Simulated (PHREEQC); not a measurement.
Part of a PHREEQC output (ion-association model, wateq4f.dat) (species under 1e-09 mol/kgw left out):

```
Initial solution 1.

-----------------------------Solution composition------------------------------

	Elements           Molality       Moles

	N(5)              6.400e-02   6.400e-02
	Pb                3.200e-02   3.200e-02

----------------------------Description of solution----------------------------

                                       pH  =   4.666      Charge balance
                                       pe  =   4.000
                        Activity of water  =   0.998
                 Ionic strength (mol/kgw)  =   8.068e-02
                       Mass of water (kg)  =   1.000e+00
                 Total alkalinity (eq/kg)  =   2.879e-15
                       Temperature (°C)  =  35.00
                  Electrical balance (eq)  =   1.516e-11
 Percent error, 100*(Cat-|An|)/(Cat+|An|)  =   0.00
                               Iterations  =   6
                                  Total H  = 1.110125e+02
                                  Total O  = 5.569824e+01

----------------------------Distribution of species----------------------------

                                               Log       Log       Log    mole V
   Species          Molality    Activity  Molality  Activity     Gamma  cm³/mol

   H+              2.592e-05   2.156e-05    -4.586    -4.666    -0.080      0.00
   OH-             1.228e-09   9.509e-10    -8.911    -9.022    -0.111     (0)
   H2O             5.551e+01   9.985e-01     1.744    -0.001     0.000     18.12
N(5)          6.400e-02
   NO3-            5.634e-02   4.322e-02    -1.249    -1.364    -0.115     (0)
   PbNO3+          7.663e-03   6.055e-03    -2.116    -2.218    -0.102     (0)
Pb            3.200e-02
   Pb+2            2.430e-02   9.471e-03    -1.614    -2.024    -0.409     (0)
   PbNO3+          7.663e-03   6.055e-03    -2.116    -2.218    -0.102     (0)
   Pb2OH+3         1.510e-05   1.813e-06    -4.821    -5.742    -0.921     (0)
   PbOH+           1.082e-05   8.551e-06    -4.966    -5.068    -0.102     (0)

------------------------------Saturation indices-------------------------------

  Phase               SI** log IAP   log K(308 K,   1 atm)

  H2(g)           -17.33    -20.52   -3.19  H2
  H2O(g)           -1.26     -0.00    1.26  H2O
  Litharge         -5.02      7.31   12.33  PbO
  Massicot         -5.20      7.31   12.51  PbO
  Minium          -31.99     39.26   71.25  Pb3O4
  O2(g)           -45.25    -48.21   -2.96  O2
  Pb(OH)2          -0.51      7.31    7.82  Pb(OH)2
  Pb2O(OH)2       -11.58     14.62   26.20  PbO:Pb(OH)2
  Pb2O3           -29.09     31.95   61.04  Pb2O3
  PbMetal         -14.30    -10.02    4.28  Pb
  PbO:0.3H2O       -5.67      7.31   12.98  PbO:0.33H2O
  Plattnerite     -22.98     24.64   47.62  PbO2

**For a gas, SI = log10(fugacity). Fugacity = pressure * phi / 1 atm.
  For ideal gases, phi = 1.
```

Task: What share of the Pb does its main species hold, and what mean charge does dissolved Pb carry?

Result: Pb+2 holds 76 % of the Pb; over all its species the charge per Pb is 1.76.

No solid was allowed to form. Species that the database lacks are ignored. Rows of some solids may be left out of the saturation table. The pe isn't typed and stays at its default of 4, so the indices of metals, sulfur and redox gases mean little. Solids whose constants lack an enthalpy keep their 25 °C log K in the table.
